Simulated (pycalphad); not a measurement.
Computed with pycalphad from the COST 507 light-alloy database (1999), at 1 atm. The database dates from 1999; later assessments differ in places, in temperatures and in the compounds included. The system is extrapolated from its subsystems; higher-order compounds may be missing. Phase fractions are per mole of atoms.

Give the equilibrium state of Al-0.3192Si-5.209Mg-25.42Mn (wt.%) at 1125 K.

LIQUID, fraction 0.485, with 0.53 Si, 11.6 Mg, 13.1 Mn wt.%; AL4MN, fraction 0.405, with no Si, no Mg, 33.7 Mn wt.%; AL11MN4, fraction 0.089, with no Si, no Mg, 42.5 Mn wt.%; ALMNSI_BETA, fraction 0.021, with 3.6 Si, no Mg, 37.9 Mn wt.%.

Give the equilibrium state of Al-0.3192Si-5.209Mg-25.42Mn (wt.%) at 625 K.

AL6MN, fraction 0.646, with no Si, no Mg, 25.3 Mn wt.%; AL4MN, fraction 0.146, with no Si, no Mg, 33.7 Mn wt.%; ALMG_GAMMA, fraction 0.117, with no Si, 53.9 Mg, no Mn wt.%; ALMNSI_BETA, fraction 0.091, with 3.2 Si, no Mg, 37.9 Mn wt.%.

Database names, with the compositions (at.%) that they take in these runs: AL11MN4: Al 73 Mn 27; AL4MN: Al 80 Mn 20; ALMNSI_BETA: Al 73 Mn 23 Si 4; AL6MN: Al 86 Mn 14; ALMG_GAMMA: Mg 53-59 Al 41-47. An entry "none" or "no" means that the model of the phase leaves that element out.
